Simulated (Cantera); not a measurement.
Source: NASA polynomial tables (part measured, part estimated), evaluated in Cantera. Values are per mole of reaction as written; species without (g) are pure solids or liquids, kept so even where they would boil at 1 bar.

2 CrN + 5 H2O2(g) ⇌ 2 NO(g) + 5 H2O(g) + Cr2O3, with ΔH° = -1245.5 kJ and ΔS° = 198.6 J/K at 300 K.

Q: How far is the shortcut ΔG° ≈ ΔH°(300 K) − T·ΔS°(300 K) from the full temperature-dependent value at 675, 775, 875, 975, 1075, 1175, 1275, 1375, 1475, 1575 K?

A: 
| T (K) | shortcut (kJ) | full (kJ) | difference (kJ) | difference in log10 K |
|---|---|---|---|---|
| 675 | -1379.5 | -1382.4 | 2.8 | -0.22 |
| 775 | -1399.4 | -1403.0 | 3.6 | -0.24 |
| 875 | -1419.3 | -1423.5 | 4.2 | -0.25 |
| 975 | -1439.1 | -1443.8 | 4.7 | -0.25 |
| 1075 | -1459.0 | -1463.9 | 5.0 | -0.24 |
| 1175 | -1478.8 | -1483.9 | 5.1 | -0.23 |
| 1275 | -1498.7 | -1503.8 | 5.1 | -0.21 |
| 1375 | -1518.6 | -1523.5 | 4.9 | -0.19 |
| 1475 | -1538.4 | -1543.0 | 4.6 | -0.16 |
| 1575 | -1558.3 | -1562.5 | 4.2 | -0.14 |
The shortcut ignores the heat-capacity change of the reaction.
